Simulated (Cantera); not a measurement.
What does this Cantera script print?

```python
import numpy as np
import cantera as ct

gas_names = """
    HF NF3 H
""".split()
cond_names = """
    BN(s) B(b) B(L)
""".split()


# ... load() reads the species with a 1 bar reference pressure and builds the phases ...
species = {s.name: s for s in load("nasa_gas.yaml", gas_names) + load("nasa_condensed.yaml", cond_names)}
# Each term lists the table entries of one substance; the one whose range holds T is used.
reactions = {
    '3 HF(g) + BN = B + NF3(g) + 3 H(g)':
        [(-3, ['HF']), (-1, ['BN(s)']), (1, ['B(b)', 'B(L)']), (1, ['NF3']), (3, ['H'])],
}


def pick(names, T):
    return next(species[n] for n in names if species[n].thermo.min_temp <= T <= species[n].thermo.max_temp)


results = []
for label, terms in reactions.items():
    print(label)
    print("     T/K   dH/kJ  dS/(J/K)   dG/kJ   log10 K")
    for T in [300, 2573, 2623, 2673, 2723, 2773, 2823, 2873, 2923, 2973]:
        used = [(nu, pick(names, T)) for nu, names in terms]
        dH = sum(nu * s.thermo.h(T) for nu, s in used) / 1e6
        dS = sum(nu * s.thermo.s(T) for nu, s in used) / 1e3
        dG = dH - T * dS / 1e3
        logK = -dG * 1e6 / (ct.gas_constant * T * np.log(10))
        results.append((label, T, dH, dS, dG, logK, [s.name for _, s in used]))
        print(f"{T:8g} {dH:8.1f} {dS:8.1f} {dG:8.1f} {logK:8.2f}")
```

Result:

```
3 HF(g) + BN = B + NF3(g) + 3 H(g)
     T/K   dH/kJ  dS/(J/K)   dG/kJ   log10 K
     300   1590.9     74.8   1568.5  -273.09
    2573   1706.9    159.1   1297.6   -26.34
    2623   1708.2    159.6   1289.6   -25.68
    2673   1709.5    160.1   1281.6   -25.04
    2723   1710.8    160.6   1273.6   -24.43
    2773   1712.1    161.0   1265.6   -23.84
    2823   1713.3    161.5   1257.5   -23.27
    2873   1714.6    161.9   1249.4   -22.72
    2923   1715.9    162.4   1241.3   -22.18
    2973   1717.2    162.8   1233.2   -21.67
```

Source: NASA polynomial tables (part measured, part estimated), evaluated in Cantera. Condensed species are held in their standard states even where they would react or evaporate.
